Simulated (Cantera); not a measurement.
A counterflow diffusion flame at 1950 Torr, nozzles 20 mm apart: fuel side C₂H₆ = 1 (molar parts) at 375 K, oxidiser side O₂ : N₂ = 0.27 : 0.73 (molar parts) at 723 K, fuel mass flux 1.1 times the oxidiser's; mixture-averaged transport, no radiation.

Detailed kinetics in Cantera: GRI-Mech 3.0 (53 species, 325 reactions). GRI-Mech 3.0 has no aromatics or soot, which form on the fuel side of real flames. The maximum strain rate includes the flame's own expansion and is several times the mean.

x: mole fraction; the columns are a selection and need not sum to one.

| oxidiser flux (kg/m²/s) | max strain (1/s) | mean strain (1/s) | T max (K) | peak x OH | peak x H | peak x NO | peak x CO | peak x C₂H₂ |
|---|---|---|---|---|---|---|---|---|
| 0.65 | 255 | 40.1 | 2576 | 0.0146 | 0.00483 | 0.00154 | 0.111 | 0.0574 |
| 0.95 | … | 58.6 | 2554 | 0.0147 | 0.00504 | … | 0.108 | 0.0568 |
| 1.4 | 530 | 86.3 | 2526 | 0.0149 | 0.00527 | 0.000992 | 0.105 | 0.0558 |
| 2 | 745 | 123 | 2500 | 0.0151 | 0.00555 | 0.000844 | 0.103 | 0.0547 |
| 2.9 | 1060 | 179 | 2472 | 0.0153 | 0.00591 | 0.000727 | 0.101 | 0.0533 |
| 4.3 | … | 265 | 2441 | 0.0155 | 0.00630 | … | 0.0991 | 0.0515 |
| 6.2 | 2180 | 382 | 2413 | 0.0155 | 0.00668 | 0.000543 | 0.0974 | 0.0496 |

Task: Some entries are withheld; supply them.

Result: 
- 0.95, max strain (1/s): 366
- 0.95, peak x NO: 0.00122
- 4.3, max strain (1/s): 1540
- 4.3, peak x NO: 0.000625
